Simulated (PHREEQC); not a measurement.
0.031 mol of Quartz (SiO2) reacts with 1 kg of water holding 0.00014 mol/kgw NaCl and 0.00019 mol/kgw CO2 at 25 °C by the database's rate law, with 3.4 m² per mol, salt factor 1.2. Oxygen is held at 0.21 atm. No CO2 enters from the air. Nothing may precipitate in this run.

Base run: PHREEQC, ion-association model, phreeqc.dat. Each further column changes one thing. The table gives dissolved Si (mol/kgw).

| time (s) | base | surface area ten times larger | temperature from 25 to 40 °C |
|---|---|---|---|
| 1000000 | 2.57e-9 | 2.57e-8 | 1.46e-8 |
| 1580000 | 4.06e-9 | (withheld) | 2.31e-8 |
| 3980000 | 1.02e-8 | 1.02e-7 | 5.82e-8 |
| 6310000 | 1.62e-8 | (withheld) | 9.23e-8 |
| 1.00e7 | 2.57e-8 | 2.57e-7 | 1.46e-7 |
| 2.51e7 | 6.45e-8 | 6.43e-7 | 3.67e-7 |
| 3.98e7 | 1.02e-7 | 1.02e-6 | 5.81e-7 |
| 1.00e8 | 2.57e-7 | 2.54e-6 | 1.46e-6 |
| 1.58e8 | 4.05e-7 | (withheld) | 2.29e-6 |
| 2.51e8 | 6.43e-7 | (withheld) | 3.63e-6 |
| 6.31e8 | 1.61e-6 | (withheld) | 8.98e-6 |
| 1.00e9 | 2.54e-6 | (withheld) | 1.40e-5 |

### Question
Fill in the missing entries.

### Answer

- 1580000, surface area ten times larger: 4.06e-8
- 6310000, surface area ten times larger: 1.62e-7
- 1.58e8, surface area ten times larger: 3.98e-6
- 2.51e8, surface area ten times larger: 6.25e-6
- 6.31e8, surface area ten times larger: 1.50e-5
- 1.00e9, surface area ten times larger: 2.28e-5

 Away from 25 °C the constants follow the database's enthalpies or fits; those with neither stay at their 25 °C values.
